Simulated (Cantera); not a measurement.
An isothermal, constant-pressure homogeneous reactor starts with CH4 : H2 : O2 = 0.046 : 1 : 0.017 (molar parts), at 2400 K and 10.00 Torr.

Cantera simulation using GRI-Mech 3.0 (53 species, 325 reactions); the numbers are that mechanism's predictions, not measurements. GRI-Mech 3.0 stops at C3 and has no aromatics, soot or wall deposition, so with more carbon than oxygen in the feed, carbon stays in small species such as C2H2 where larger ones or solid carbon would form. Radical loss at walls, strong at low pressure, is not modelled.

x: mole fraction; the columns are a selection and need not sum to one.

| t (s) | x CH4 | x H2 | x O2 | x HCO | x CH2O | x CH3 | x H2O2 |
|---|---|---|---|---|---|---|---|
| 0.000700 | 0.0218 | 0.909 | … | 2.94e-6 | 8.78e-6 | 0.0104 | 1.63e-8 |
| 0.00144 | 0.0128 | 0.915 | … | 1.16e-6 | 3.67e-6 | 0.00622 | 9.13e-11 |
| 0.00295 | 0.00621 | 0.919 | … | 6.55e-7 | 1.98e-6 | 0.00319 | 1.95e-12 |
| 0.00605 | 0.00257 | 0.920 | 3.09e-8 | 3.51e-7 | 9.68e-7 | 0.00148 | 1.94e-12 |
| 0.0124 | 0.00124 | 0.919 | 3.09e-8 | 2.09e-7 | 5.19e-7 | 0.000808 | 1.72e-12 |
| 0.0255 | 0.000809 | 0.918 | … | 1.47e-7 | 3.21e-7 | 0.000602 | 1.13e-12 |
| 0.0522 | 0.000469 | 0.916 | … | 7.61e-8 | 1.37e-7 | 0.000406 | <1e-12 |
| 0.107 | 0.000195 | 0.911 | … | 2.63e-8 | 2.80e-8 | 0.000208 | <1e-12 |
| 0.220 | 4.51e-5 | 0.897 | 2.72e-11 | 1.14e-8 | 1.31e-9 | 6.32e-5 | <1e-12 |
| 0.451 | 3.97e-6 | 0.875 | <1e-12 | 9.49e-9 | 2.22e-10 | 7.52e-6 | <1e-12 |
| 0.926 | 1.97e-6 | 0.853 | <1e-12 | 8.44e-9 | 1.53e-10 | 4.79e-6 | <1e-12 |
| 1.90 | 1.56e-6 | 0.841 | <1e-12 | 7.99e-9 | 1.30e-10 | 4.26e-6 | <1e-12 |
| 3.90 | 1.52e-6 | 0.840 | <1e-12 | 7.93e-9 | 1.27e-10 | 4.20e-6 | <1e-12 |
| 8.00 | 1.52e-6 | 0.840 | <1e-12 | 7.93e-9 | 1.27e-10 | 4.20e-6 | <1e-12 |

### Question
Fill in the missing entries.

### Answer

- 0.000700, x O2: 0.00117
- 0.00144, x O2: 6.51e-6
- 0.00295, x O2: 2.84e-8
- 0.0255, x O2: 2.34e-8
- 0.0522, x O2: 1.05e-8
- 0.107, x O2: 1.82e-9
